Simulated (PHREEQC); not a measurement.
Consider water at 20 °C with 0.041 mol/kgw H3PO4, 0.27 mol/kgw KOH and 0.3 mol/kgw NaCl. Closed to the air; pH follows from the charge balance.

Equilibrium calculation in PHREEQC: ion-association model, phreeqc.dat.

Q: Give the saturation index SI = log(IAP/K) of Sylvite (KCl), Halite (NaCl), before anything precipitates. Which could form?

A: Sylvite -2.37; Halite -2.95. All of them are undersaturated. (pH 13.13.)
